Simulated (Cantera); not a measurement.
An isothermal, constant-pressure homogeneous reactor starts with 72.5 % CH4, 27.5 % CO2, at 1825 K and 28000 Pa.

Cantera simulation using GRI-Mech 3.0 (53 species, 325 reactions); the numbers are that mechanism's predictions, not measurements. GRI-Mech 3.0 stops at C3 and has no aromatics, soot or wall deposition, so with more carbon than oxygen in the feed, carbon stays in small species such as C2H2 where larger ones or solid carbon would form.

x: mole fraction; the columns are a selection and need not sum to one.

```csv
t (s),x CH4,x CO2,x H2O2,x HCO,x CH2CO,x C2H4,x OH
2.00e-5,0.723,0.275,<1e-12,1.29e-10,2.87e-12,1.05e-5,2.67e-8
0.000111,0.712,0.274,<1e-12,4.85e-8,1.12e-9,0.00153,1.01e-7
0.000616,…,…,<1e-12,…,…,…,…
0.00342,0.204,0.155,<1e-12,1.54e-7,2.97e-5,0.00592,3.48e-6
0.0190,0.0408,0.0291,1.88e-12,3.65e-8,8.19e-5,0.000770,9.76e-6
0.105,0.0151,0.00809,<1e-12,2.62e-8,4.29e-5,0.000501,6.51e-6
0.585,0.00620,0.00141,<1e-12,2.70e-8,4.99e-6,0.000390,9.27e-7
3.25,0.00214,5.88e-7,<1e-12,2.79e-8,1.56e-7,0.000371,3.75e-10
18.0,0.00214,4.65e-8,<1e-12,2.79e-8,1.55e-7,0.000371,3.02e-11
100,0.00214,4.65e-8,<1e-12,2.79e-8,1.55e-7,0.000371,3.02e-11
```

Complete the blanks.


- 0.000616, x CH4: 0.534
- 0.000616, x CO2: 0.248
- 0.000616, x HCO: 5.55e-7
- 0.000616, x CH2CO: 1.20e-6
- 0.000616, x C2H4: 0.0336
- 0.000616, x OH: 1.10e-6
